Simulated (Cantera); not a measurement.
Cantera run, input and output.

```python
import numpy as np
import cantera as ct

gas = ct.Solution("gri30.yaml")
gas.TPX = 1100, 1700000, {'C2H4': 0.013, 'O2': 0.0041, 'N2': 1}
reactor = ct.IdealGasConstPressureReactor(gas, energy="off", clone=False)
net = ct.ReactorNet([reactor])
net.rtol, net.atol = 1e-08, 1e-18
show = ['C2H4', 'O2', 'CO', 'C2H2', 'HCO']
times = np.geomspace(0.0003, 90, 15)

steps = ct.SolutionArray(gas, extra=["t"])
rows = []
print(f"{'t/s':>10s}{'T/K':>9s}{'P/Pa':>11s}" + "".join(f"{s:>11s}" for s in show))
for t in times:
    while net.time < t:
        t_next = net.step()
        steps.append(gas.state, t=t_next)
    rows.append([np.interp(t, steps.t, y) for y in (steps.T, steps.P, *steps(*show).X.T)])
    print(f"{t:10.3e}{rows[-1][0]:9.1f}{rows[-1][1]:11.4g}" + "".join(f"{x:11.3e}" for x in rows[-1][2:]))
rate = np.gradient(steps.T, steps.t)
print("integrator steps:", len(steps.t))
if steps.T.max() > steps.T[0] + 200:
    print(f"time of steepest temperature rise: {steps.t[rate.argmax()]:.4e} s")
gas.TPX = 1100, 1700000, {'C2H4': 0.013, 'O2': 0.0041, 'N2': 1}
gas.equilibrate("TP")
print(f"equilibrium (TP): T = {gas.T:.1f} K  " + "  ".join(f"{s} {gas[s].X[0]:.3e}" for s in show))
```

Result:

```
       t/s      T/K       P/Pa       C2H4         O2         CO       C2H2        HCO
 3.000e-04   1100.0    1.7e+06  1.278e-02  4.031e-03  1.769e-12  3.187e-09  3.573e-16
 7.385e-04   1100.0    1.7e+06  1.278e-02  4.031e-03  6.142e-12  7.846e-09  5.552e-16
 1.818e-03   1100.0    1.7e+06  1.278e-02  4.031e-03  2.664e-11  1.931e-08  1.261e-15
 4.475e-03   1100.0    1.7e+06  1.278e-02  4.031e-03  2.314e-10  4.756e-08  7.453e-15
 1.102e-02   1100.0    1.7e+06  1.278e-02  4.031e-03  1.740e-08  1.181e-07  5.395e-13
 2.712e-02   1100.0    1.7e+06  8.664e-03  4.028e-05  4.448e-03  2.551e-04  9.470e-10
 6.675e-02   1100.0    1.7e+06  8.544e-03  4.390e-06  4.706e-03  3.760e-04  9.292e-11
 1.643e-01   1100.0    1.7e+06  8.439e-03  3.191e-07  4.879e-03  5.172e-04  2.513e-11
 4.045e-01   1100.0    1.7e+06  8.238e-03  1.884e-09  5.077e-03  7.685e-04  7.361e-12
 9.957e-01   1100.0    1.7e+06  7.874e-03  6.168e-14  5.262e-03  1.163e-03  4.785e-12
 2.451e+00   1100.0    1.7e+06  7.389e-03  9.167e-18  5.342e-03  1.618e-03  4.230e-12
 6.034e+00   1100.0    1.7e+06  6.975e-03  2.524e-18  5.342e-03  1.944e-03  4.105e-12
 1.485e+01   1100.0    1.7e+06  6.687e-03  1.557e-19  5.320e-03  2.074e-03  3.545e-12
 3.656e+01   1100.0    1.7e+06  6.273e-03  3.512e-20  5.275e-03  2.225e-03  2.670e-12
 9.000e+01   1100.0    1.7e+06  5.700e-03  2.470e-20  5.187e-03  2.443e-03  1.762e-12
integrator steps: 2748
equilibrium (TP): T = 1100.0 K  C2H4 8.366e-04  O2 1.118e-30  CO 8.009e-03  C2H2 3.637e-04  HCO 5.391e-13
```

Computed with Cantera and GRI-Mech 3.0 (53 species, 325 reactions). GRI-Mech 3.0 was tuned for natural gas; its chemistry of ethylene as a main component is partial and can be far from experiment. GRI-Mech 3.0 stops at C3 and has no aromatics, soot or wall deposition, so with more carbon than oxygen in the feed, carbon stays in small species such as C2H2 where larger ones or solid carbon would form. The pressure lies above the range GRI-Mech 3.0 was tuned for (to about 10 atm).
